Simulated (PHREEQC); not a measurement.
PHREEQC input (Pitzer model, pitzer.dat):

```
SOLUTION 1
  temp 15
  units mol/kgw
  pH 7 charge
  Cl 3
  K 3
END
```

Output (species under 1e-10 mol/kgw left out):

```
Initial solution 1.

-----------------------------Solution composition------------------------------

	Elements           Molality       Moles

	Cl                3.000e+00   3.000e+00
	K                 3.000e+00   3.000e+00

----------------------------Description of solution----------------------------

                                       pH  =   7.078      Charge balance
                                       pe  =   4.000
    Specific Conductance (µS/cm,  15°C)  = 163626
                        Density (g/cm³)  =   1.12249
                               Volume (L)  =   1.09012
                        Activity of water  =   0.905
                 Ionic strength (mol/kgw)  =   3.000e+00
                       Mass of water (kg)  =   1.000e+00
                 Total alkalinity (eq/kg)  =   8.774e-17
                       Temperature (°C)  =  15.00
                  Electrical balance (eq)  =   1.917e-14
 Percent error, 100*(Cat-|An|)/(Cat+|An|)  =   0.00
                               Iterations  =   6
                         Gamma iterations  =   4
                      Osmotic coefficient  =   0.92636
                         Density of water  =   0.99910
                                  Total H  = 1.110124e+02
                                  Total O  = 5.550622e+01

----------------------------Distribution of species----------------------------

                                                    MacInnes  MacInnes
                                MacInnes       Log       Log       Log    mole V
   Species          Molality    Activity  Molality  Activity     Gamma  cm³/mol

   OH-             6.430e-08   4.912e-08    -7.192    -7.309    -0.117      0.11
   H+              6.430e-08   8.355e-08    -7.192    -7.078     0.114      0.00
   H2O             5.551e+01   9.047e-01     1.744    -0.043     0.000     18.03
Cl            3.000e+00
   Cl-             3.000e+00   1.672e+00     0.477     0.223    -0.254     19.15
K             3.000e+00
   K+              3.000e+00   1.672e+00     0.477     0.223    -0.254     10.59

------------------------------Saturation indices-------------------------------

  Phase               SI** log IAP   log K(288 K,   1 atm)

  H2O(g)           -1.81     -0.04    1.77  H2O
  Sylvite          -0.34      0.45    0.78  KCl

**For a gas, SI = log10(fugacity). Fugacity = pressure * phi / 1 atm.
  For ideal gases, phi = 1.
```

No solid was allowed to form. Species that the database lacks are ignored. Rows of some solids may be left out of the saturation table. The pe isn't typed and stays at its default of 4, so the indices of metals, sulfur and redox gases mean little. Solids whose constants lack an enthalpy keep their 25 °C log K in the table.
